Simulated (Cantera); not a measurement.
Feed: 1 mol HMDSO, 0.32 mol O3, 1.4 mol N2.

Method: chemical equilibrium by Gibbs-energy minimisation in Cantera with the NASA 1993 tables (ideal gas, pure condensed phases). Candidate condensed phases: C, C6H6, C7H8, C8H18, H2O, Si, SiC, SiO2, Si2N2O, Si3N4; 151 gas species. The feed counts by its element totals alone. N2 is the only nitrogen source here; it is nearly inert below about 1500 K, so the nitride shown seldom forms there in practice. Mutual solubility and eutectic melting of coexisting phases are not modelled. The tables hold silica as quartz up to 1696 K and as liquid above; real silica turns to tridymite and cristobalite and melts near 1996 K. The numbers say what is thermodynamically allowed, not how fast it happens.

Stable condensed phases, one row left out:

```
T in K \ P in Pa
              5     26    140    710   3700  19000 100000
   1898       A      A      A      A      A      A      A
   1748       A      A      A      A      A      A      B
   1598       A      A      A      A      A      C      C
   1448       A      A      A      B      C      C      D
   1148       C      C      C      D      D      D      D
    998       D      D      D      D      D      D      D
    848       D      D      D      D      D      D      D
    698       D      D      D      D      D      D      D
    548       D      D      D      D      D      D      D
```

A: C + SiC; B: C + SiC + Si2N2O; C: C + Si2N2O; D: C + SiO2 + Si2N2O.

Q: Give the row for 1298 K.

A: 5: C + SiC; 26: C + SiC + Si2N2O; 140: C + Si2N2O; 710: C + Si2N2O; 3700: C + Si2N2O; 19000: C + SiO2 + Si2N2O; 100000: C + SiO2 + Si2N2O.
